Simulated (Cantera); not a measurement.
Standard-state values (1 bar) from the NASA 1993 polynomials, evaluated with Cantera. Values are per mole of reaction as written; species without (g) are pure solids or liquids, kept so even where they would boil at 1 bar.

Between 300 and 2000 K, where is each reaction favourable under standard conditions?
- H2O2(g) + 2 Li(g) ⇌ Li2O + H2O(g)


- H2O2(g) + 2 Li(g) ⇌ Li2O + H2O(g): ΔG° is -937 kJ at 300 K and -491 kJ at 2000 K; it stays negative (K > 1). ΔH° is -921 kJ and ΔS° -215 J/K at 2000 K.
